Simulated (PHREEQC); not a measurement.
PHREEQC input (ion-association model, wateq4f.dat):

```
SOLUTION 1
  temp 20
  units mol/kgw
  pH 7 charge
  As(5) 0.068
  Cl 0.042
  Fe(3) 0.014
END
```

Output (species under 1e-12 mol/kgw left out):

```
Initial solution 1.

-----------------------------Solution composition------------------------------

	Elements           Molality       Moles

	As(5)             6.800e-02   6.800e-02
	Cl                4.200e-02   4.200e-02
	Fe(3)             1.400e-02   1.400e-02

----------------------------Description of solution----------------------------

                                       pH  =   1.760      Charge balance
                                       pe  =   4.000
                        Activity of water  =   0.998
                 Ionic strength (mol/kgw)  =   8.993e-02
                       Mass of water (kg)  =   1.000e+00
                 Total alkalinity (eq/kg)  =  -9.600e-02
                       Temperature (°C)  =  20.00
                  Electrical balance (eq)  =  -1.398e-12
 Percent error, 100*(Cat-|An|)/(Cat+|An|)  =  -0.00
                               Iterations  =  17
                                  Total H  = 1.112200e+02
                                  Total O  = 5.578002e+01

----------------------------Distribution of species----------------------------

                                               Log       Log       Log    mole V
   Species          Molality    Activity  Molality  Activity     Gamma  cm³/mol

   H+              2.094e-02   1.740e-02    -1.679    -1.760    -0.080      0.00
   H2O             5.551e+01   9.976e-01     1.744    -0.001     0.000     18.05
As(5)         6.800e-02
   H3AsO4          4.887e-02   4.989e-02    -1.311    -1.302     0.009     (0)
   H2AsO4-         1.913e-02   1.509e-02    -1.718    -1.821    -0.103     (0)
   HAsO4-2         1.516e-07   5.870e-08    -6.819    -7.231    -0.412     (0)
Cl            4.200e-02
   Cl-             3.829e-02   2.962e-02    -1.417    -1.528    -0.112     (0)
   FeCl+2          3.208e-03   1.257e-03    -2.494    -2.901    -0.407     (0)
   FeCl2+          2.478e-04   1.955e-04    -3.606    -3.709    -0.103     (0)
   FeCl3           5.672e-07   5.790e-07    -6.246    -6.237     0.009     (0)
Fe(3)         1.400e-02
   Fe+3            8.753e-03   1.651e-03    -2.058    -2.782    -0.724     (0)
   FeCl+2          3.208e-03   1.257e-03    -2.494    -2.901    -0.407     (0)
   FeOH+2          1.156e-03   4.532e-04    -2.937    -3.344    -0.407     (0)
   Fe2(OH)2+4      3.037e-04   6.821e-06    -3.518    -5.166    -1.649     (0)
   FeCl2+          2.478e-04   1.955e-04    -3.606    -3.709    -0.103     (0)
   Fe(OH)2+        8.915e-06   7.097e-06    -5.050    -5.149    -0.099     (0)
   Fe3(OH)4+5      6.089e-06   1.617e-08    -5.215    -7.791    -2.576     (0)
   FeCl3           5.672e-07   5.790e-07    -6.246    -6.237     0.009     (0)
   Fe(OH)3         4.115e-11   4.201e-11   -10.386   -10.377     0.009     (0)

------------------------------Saturation indices-------------------------------

  Phase               SI** log IAP   log K(293 K,   1 atm)

  As2O5(cr)       -10.92     -2.60    8.32  As2O5
  Fe(OH)2.7Cl.3     4.55      1.51   -3.04  Fe(OH)2.7Cl0.3
  Fe(OH)3(a)       -2.40      2.49    4.89  Fe(OH)3
  Goethite          3.31      2.49   -0.82  FeOOH
  H2(g)           -11.52    -14.65   -3.13  H2
  H2O(g)           -1.64     -0.00    1.64  H2O
  Hematite          8.61      4.99   -3.62  Fe2O3
  Maghemite        -1.40      4.99    6.39  Fe2O3
  O2(g)           -61.87    -64.73   -2.85  O2
  Scorodite         0.29    -19.96  -20.25  FeAsO4:2H2O

**For a gas, SI = log10(fugacity). Fugacity = pressure * phi / 1 atm.
  For ideal gases, phi = 1.
```

No solid was allowed to form. Saturation is exceeded, for instance for Scorodite, Hematite (slow to form); the values hold only as long as no solid forms. The database's scorodite may be far more soluble than the real mineral, and it has no iron arsenate complexes; the constant wasn't checked at its source. Rows of some solids may be left out of the saturation table. The pe isn't typed and stays at its default of 4, so the indices of metals, sulfur and redox gases mean little.
